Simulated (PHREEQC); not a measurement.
Predominance of Fe at 25 °C: total Fe 6e-05 mol/kgw, in an inert sodium salt; pH is set by adding NaOH or an inert acid, and the ionic strength runs from 0.10 to 0.72 mol/kgw over the map. No CO2 enters from the air. The second axis is log10 of total P in mol/kgw; Fe is present as Fe(3), under 0.21 atm of O2. The run lets Goethite, Strengite precipitate or redissolve, and no other solid.  Each point names the form that holds most of the Fe.

Model: ion-association model, wateq4f.dat, run in PHREEQC.

```
log total P | pH from 1 to 13 in steps of 0.75
  -1.2 | B B C C C A A A A A A A A A A A A
  -1.7 | B B C C C A A A A A A A A A A A A
  -2.2 | B B C C A A A A A A A A A A A A A
  -2.7 | B B C A A A A A A A A A A A A A A
  -3.2 | B B A A A A A A A A A A A A A A A
  -3.7 | B A A A A A A A A A A A A A A A A
  -4.2 | D A A A A A A A A A A A A A A A A
  -4.7 | D A A A A A A A A A A A A A A A A
  -5.2 | D A A A A A A A A A A A A A A A A
  -5.7 | D A A A A A A A A A A A A A A A A
  -6.2 | D A A A A A A A A A A A A A A A A
  -6.7 | D A A A A A A A A A A A A A A A A
  -7.2 | D A A A A A A A A A A A A A A A A
```

Key: A = Goethite (solid), B = FeH2PO4+2, C = Strengite (solid), D = Fe+3.

Phases and species missing from the database can't appear, and slow reactions may keep a real system off this map. H3PO4, which wateq4f.dat lacks, is added to it with the constant of phreeqc.dat.
